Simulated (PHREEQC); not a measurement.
LiOH is added in steps, without added water, to 1 kg of water holding 28 mmol/kgw K2CO3 and 2.1 mmol/kgw MgBr2, at 25 °C. O2 is buffered at 0.21 atm. The system is closed to CO2. Nothing may precipitate in this run.

Base run: PHREEQC, ion-association model, wateq4f.dat. Each further column changes one thing. The table gives pH.

```json
[
 {"LiOH added (mol)": "0", "base": "11.15", "temperature from 25 to 10 °C": "11.50", "K2CO3 left out": "6.90", "solids may form": "10.76"},
 {"LiOH added (mol)": "0.0014", "base": "11.31", "temperature from 25 to 10 °C": "11.74", "K2CO3 left out": "10.95", "solids may form": "10.88"},
 {"LiOH added (mol)": "0.0035", "base": "11.51", "temperature from 25 to 10 °C": "12.00", "K2CO3 left out": "11.38", "solids may form": "11.10"},
 {"LiOH added (mol)": "0.0056", "base": "11.66", "temperature from 25 to 10 °C": "12.17", "K2CO3 left out": "11.61", "solids may form": "11.33"},
 {"LiOH added (mol)": "0.007", "base": "11.74", "temperature from 25 to 10 °C": "12.26", "K2CO3 left out": "11.71", "solids may form": "11.47"},
 {"LiOH added (mol)": "0.0084", "base": "11.81", "temperature from 25 to 10 °C": "12.34", "K2CO3 left out": "11.80", "solids may form": "11.58"},
 {"LiOH added (mol)": "0.0105", "base": "11.90", "temperature from 25 to 10 °C": "12.43", "K2CO3 left out": "11.90", "solids may form": "11.72"},
 {"LiOH added (mol)": "0.0126", "base": "11.98", "temperature from 25 to 10 °C": "12.51", "K2CO3 left out": "11.99", "solids may form": "11.83"},
 {"LiOH added (mol)": "0.014", "base": "12.02", "temperature from 25 to 10 °C": "12.55", "K2CO3 left out": "12.04", "solids may form": "11.89"}
]
```

In at least one series the solution becomes supersaturated in solids that the run did not let form, among them Brucite. Away from 25 °C the constants follow the database's enthalpies or fits; those with neither stay at their 25 °C values.  Solids allowed in the column 'solids may form': Brucite, Nesquehonite.
